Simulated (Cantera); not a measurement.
A closed system holds: 1 mol C₂F₆, 0.041 mol CH₄, equilibrated at 3050 K and 1.00 bar.

Cantera equilibrium calculation (NASA polynomials, part measured and part estimated; ideal gas, pure solids and liquids). Candidate condensed phases: C, C₆H₆, C₇H₈, C₈H₁₈; 95 gas species. The feed counts by its element totals alone. The tables' values for C₂F₄ are old estimates; treat these amounts as uncertain. Gases not in the tables: C₂F₆ and larger saturated fluorocarbons. Kinetics and transport are ignored.

Base state: CF₂ 0.459, F 0.406, HF 0.0442, CF₄ 0.0379, CF 0.0305, CF₃ 0.0220, C₂F₂ 0.000173, C₃ 0.000106 (mole fractions); condensed: gas only.

**Question.** What changes in the equilibrium state with this change: C₂F₆ replaced by CH₂F₂?

**Answer.** 
```csv
species,before,after
HF,0.0442,0.933
H,2.48e-5,0.0296
H₂,1.82e-8,0.0260
CF₂,0.459,0.000246
F,0.406,0.00719
CF₄,0.0379,6.35e-9
CF₃,0.0220,2.08e-7
CF,0.0305,0.000922
C₂H₂ (acetylene),<1e-9,0.00186
C₄H₂,<1e-9,5.58e-5
C₂F₄,4.00e-5,<1e-9
"C(graphite), mol",0,1.02
```

**Question.** What changes in the equilibrium state with this change: CH₄ from 0.041 to 0.018 mol?

**Answer.** 
```json
[
 {"species": "CF₂", "before": "0.459", "after": "0.453"},
 {"species": "F", "before": "0.406", "after": "0.434"},
 {"species": "CF₄", "before": "0.0379", "after": "0.0425"},
 {"species": "HF", "before": "0.0442", "after": "0.0195"},
 {"species": "CF", "before": "0.0305", "after": "0.0282"},
 {"species": "CF₃", "before": "0.0220", "after": "0.0231"},
 {"species": "H", "before": "2.48e-5", "after": "1.03e-5"},
 {"species": "C₃", "before": "0.000106", "after": "6.87e-5"},
 {"species": "C₂", "before": "1.85e-5", "after": "1.39e-5"}
]
```
